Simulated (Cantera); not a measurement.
A Cantera script and what it prints.

```python
import numpy as np
import cantera as ct

gas_names = [...]  # 87 gases of nasa_gas.yaml made of C, H, Si
cond_names = """
    C(gr) C6H6(L) C7H8(L) C8H18(L),n-octa Si(cr) Si(L) SiC(b)
""".split()


# ... load() reads the species with a 1 bar reference pressure and builds the phases ...
atoms = {
    'SiC': {'Si': 1, 'C': 1},
    'Si': {'Si': 1},
    'H2': {'H': 2},
}
top_T = {'C(gr)': 4500, 'SiC(b)': 3050}  # K; cautious upper limits of use, not melting points


# ... equilibrate(T, P, feed) seeds the gas with the atoms and calls Mixture.equilibrate('TP', solver="gibbs", rtol=1e-10, max_steps=50000) ...
results = []
P = 65000  # Pa
for T in [1475, 1575, 1675, 1775, 1875, 1975, 2075, 2175, 2275, 2375, 2475, 2575]:
    for m in [0.0068, 0.01, 0.016, 0.024, 0.036, 0.055, 0.085, 0.13, 0.2, 0.3, 0.46]:
        feed = {'SiC': 1, 'Si': m, 'H2': 2.5}  # mol
        mix = equilibrate(T, P, feed)
        results.append((T, P, feed, dict(zip(mix.species_names, mix.species_moles))))

for T, P, feed, n in results:
    print(f"{T:7g} {feed['Si']:10.4g}  " + (" + ".join(c for c in cond_names if n.get(c, 0) > 1e-12) or "gas only"))
```

It prints:

```
   1475     0.0068  Si(cr) + SiC(b)
   1475       0.01  Si(cr) + SiC(b)
   1475      0.016  Si(cr) + SiC(b)
   1475      0.024  Si(cr) + SiC(b)
   1475      0.036  Si(cr) + SiC(b)
   1475      0.055  Si(cr) + SiC(b)
   1475      0.085  Si(cr) + SiC(b)
   1475       0.13  Si(cr) + SiC(b)
   1475        0.2  Si(cr) + SiC(b)
   1475        0.3  Si(cr) + SiC(b)
   1475       0.46  Si(cr) + SiC(b)
   1575     0.0068  Si(cr) + SiC(b)
   1575       0.01  Si(cr) + SiC(b)
   1575      0.016  Si(cr) + SiC(b)
   1575      0.024  Si(cr) + SiC(b)
   1575      0.036  Si(cr) + SiC(b)
   1575      0.055  Si(cr) + SiC(b)
   1575      0.085  Si(cr) + SiC(b)
   1575       0.13  Si(cr) + SiC(b)
   1575        0.2  Si(cr) + SiC(b)
   1575        0.3  Si(cr) + SiC(b)
   1575       0.46  Si(cr) + SiC(b)
   1675     0.0068  Si(cr) + SiC(b)
   1675       0.01  Si(cr) + SiC(b)
   1675      0.016  Si(cr) + SiC(b)
   1675      0.024  Si(cr) + SiC(b)
   1675      0.036  Si(cr) + SiC(b)
   1675      0.055  Si(cr) + SiC(b)
   1675      0.085  Si(cr) + SiC(b)
   1675       0.13  Si(cr) + SiC(b)
   1675        0.2  Si(cr) + SiC(b)
   1675        0.3  Si(cr) + SiC(b)
   1675       0.46  Si(cr) + SiC(b)
   1775     0.0068  Si(L) + SiC(b)
   1775       0.01  Si(L) + SiC(b)
   1775      0.016  Si(L) + SiC(b)
   1775      0.024  Si(L) + SiC(b)
   1775      0.036  Si(L) + SiC(b)
   1775      0.055  Si(L) + SiC(b)
   1775      0.085  Si(L) + SiC(b)
   1775       0.13  Si(L) + SiC(b)
   1775        0.2  Si(L) + SiC(b)
   1775        0.3  Si(L) + SiC(b)
   1775       0.46  Si(L) + SiC(b)
   1875     0.0068  Si(L) + SiC(b)
   1875       0.01  Si(L) + SiC(b)
   1875      0.016  Si(L) + SiC(b)
   1875      0.024  Si(L) + SiC(b)
   1875      0.036  Si(L) + SiC(b)
   1875      0.055  Si(L) + SiC(b)
   1875      0.085  Si(L) + SiC(b)
   1875       0.13  Si(L) + SiC(b)
   1875        0.2  Si(L) + SiC(b)
   1875        0.3  Si(L) + SiC(b)
   1875       0.46  Si(L) + SiC(b)
   1975     0.0068  Si(L) + SiC(b)
   1975       0.01  Si(L) + SiC(b)
   1975      0.016  Si(L) + SiC(b)
   1975      0.024  Si(L) + SiC(b)
   1975      0.036  Si(L) + SiC(b)
   1975      0.055  Si(L) + SiC(b)
   1975      0.085  Si(L) + SiC(b)
   1975       0.13  Si(L) + SiC(b)
   1975        0.2  Si(L) + SiC(b)
   1975        0.3  Si(L) + SiC(b)
   1975       0.46  Si(L) + SiC(b)
   2075     0.0068  Si(L) + SiC(b)
   2075       0.01  Si(L) + SiC(b)
   2075      0.016  Si(L) + SiC(b)
   2075      0.024  Si(L) + SiC(b)
   2075      0.036  Si(L) + SiC(b)
   2075      0.055  Si(L) + SiC(b)
   2075      0.085  Si(L) + SiC(b)
   2075       0.13  Si(L) + SiC(b)
   2075        0.2  Si(L) + SiC(b)
   2075        0.3  Si(L) + SiC(b)
   2075       0.46  Si(L) + SiC(b)
   2175     0.0068  Si(L) + SiC(b)
   2175       0.01  Si(L) + SiC(b)
   2175      0.016  Si(L) + SiC(b)
   2175      0.024  Si(L) + SiC(b)
   2175      0.036  Si(L) + SiC(b)
   2175      0.055  Si(L) + SiC(b)
   2175      0.085  Si(L) + SiC(b)
   2175       0.13  Si(L) + SiC(b)
   2175        0.2  Si(L) + SiC(b)
   2175        0.3  Si(L) + SiC(b)
   2175       0.46  Si(L) + SiC(b)
   2275     0.0068  Si(L) + SiC(b)
   2275       0.01  Si(L) + SiC(b)
   2275      0.016  Si(L) + SiC(b)
   2275      0.024  Si(L) + SiC(b)
   2275      0.036  Si(L) + SiC(b)
   2275      0.055  Si(L) + SiC(b)
   2275      0.085  Si(L) + SiC(b)
   2275       0.13  Si(L) + SiC(b)
   2275        0.2  Si(L) + SiC(b)
   2275        0.3  Si(L) + SiC(b)
   2275       0.46  Si(L) + SiC(b)
   2375     0.0068  SiC(b)
   2375       0.01  SiC(b)
   2375      0.016  Si(L) + SiC(b)
   2375      0.024  Si(L) + SiC(b)
   2375      0.036  Si(L) + SiC(b)
   2375      0.055  Si(L) + SiC(b)
   2375      0.085  Si(L) + SiC(b)
   2375       0.13  Si(L) + SiC(b)
   2375        0.2  Si(L) + SiC(b)
   2375        0.3  Si(L) + SiC(b)
   2375       0.46  Si(L) + SiC(b)
   2475     0.0068  SiC(b)
   2475       0.01  SiC(b)
   2475      0.016  SiC(b)
   2475      0.024  Si(L) + SiC(b)
   2475      0.036  Si(L) + SiC(b)
   2475      0.055  Si(L) + SiC(b)
   2475      0.085  Si(L) + SiC(b)
   2475       0.13  Si(L) + SiC(b)
   2475        0.2  Si(L) + SiC(b)
   2475        0.3  Si(L) + SiC(b)
   2475       0.46  Si(L) + SiC(b)
   2575     0.0068  SiC(b)
   2575       0.01  SiC(b)
   2575      0.016  SiC(b)
   2575      0.024  SiC(b)
   2575      0.036  SiC(b)
   2575      0.055  Si(L) + SiC(b)
   2575      0.085  Si(L) + SiC(b)
   2575       0.13  Si(L) + SiC(b)
   2575        0.2  Si(L) + SiC(b)
   2575        0.3  Si(L) + SiC(b)
   2575       0.46  Si(L) + SiC(b)
```

Equilibrium computed with Cantera from the NASA thermochemical tables; the gas is ideal and each condensed phase is pure. Mutual solubility and eutectic melting of coexisting phases are not modelled.
